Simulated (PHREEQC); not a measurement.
PHREEQC input (ion-association model, wateq4f.dat):

```
SOLUTION 1
  temp 89
  units mol/kgw
  pH 7 charge
  N(5) 0.28
  Pb 0.14
END
```

Output (species under 1e-10 mol/kgw left out):

```
Initial solution 1.

-----------------------------Solution composition------------------------------

	Elements           Molality       Moles

	N(5)              2.800e-01   2.800e-01
	Pb                1.400e-01   1.400e-01

----------------------------Description of solution----------------------------

                                       pH  =   4.223      Charge balance
                                       pe  =   4.000
                        Activity of water  =   0.994
                 Ionic strength (mol/kgw)  =   3.044e-01
                       Mass of water (kg)  =   1.000e+00
                 Total alkalinity (eq/kg)  =  -4.274e-11
                       Temperature (°C)  =  89.00
                  Electrical balance (eq)  =   7.378e-10
 Percent error, 100*(Cat-|An|)/(Cat+|An|)  =   0.00
                               Iterations  =   8
                                  Total H  = 1.110126e+02
                                  Total O  = 5.634630e+01

----------------------------Distribution of species----------------------------

                                               Log       Log       Log    mole V
   Species          Molality    Activity  Molality  Activity     Gamma  cm³/mol

   H+              7.883e-05   5.983e-05    -4.103    -4.223    -0.120      0.00
   OH-             9.270e-09   5.925e-09    -8.033    -8.227    -0.194     (0)
   H2O             5.551e+01   9.938e-01     1.744    -0.003     0.000     18.65
N(5)          2.800e-01
   NO3-            2.222e-01   1.382e-01    -0.653    -0.859    -0.206     (0)
   PbNO3+          5.781e-02   4.053e-02    -1.238    -1.392    -0.154     (0)
Pb            1.400e-01
   Pb+2            8.205e-02   1.982e-02    -1.086    -1.703    -0.617     (0)
   PbNO3+          5.781e-02   4.053e-02    -1.238    -1.392    -0.154     (0)
   Pb2OH+3         6.963e-05   2.848e-06    -4.157    -5.545    -1.388     (0)
   PbOH+           9.157e-06   6.420e-06    -5.038    -5.192    -0.154     (0)
   Pb3(OH)4+2      8.763e-09   2.117e-09    -8.057    -8.674    -0.617     (0)

------------------------------Saturation indices-------------------------------

  Phase               SI** log IAP   log K(362 K,   1 atm)

  H2(g)           -16.45    -19.82   -3.38  H2
  H2O(g)           -0.15     -0.00    0.15  H2O
  Litharge         -3.86      6.74   10.60  PbO
  Massicot         -4.00      6.74   10.74  PbO
  Minium          -23.71     36.67   60.38  Pb3O4
  O2(g)           -32.62    -35.73   -3.11  O2
  Pb(OH)2           0.40      6.74    6.34  Pb(OH)2
  Pb2O(OH)2       -12.72     13.48   26.20  PbO:Pb(OH)2
  Pb2O3           -31.12     29.92   61.04  Pb2O3
  PbMetal         -14.02     -9.70    4.32  Pb
  PbO:0.3H2O       -6.24      6.74   12.98  PbO:0.33H2O
  Plattnerite     -16.95     23.18   40.14  PbO2

**For a gas, SI = log10(fugacity). Fugacity = pressure * phi / 1 atm.
  For ideal gases, phi = 1.
```

This is a speciation only: nothing precipitates in the calculation. Examples of supersaturated solids here: Pb(OH)2. Others may be too. Away from 25 °C the constants follow the database's enthalpies or fits; those with neither stay at their 25 °C values. Rows of some solids may be left out of the saturation table. The pe isn't typed and stays at its default of 4, so the indices of metals, sulfur and redox gases mean little. Solids whose constants lack an enthalpy keep their 25 °C log K in the table.
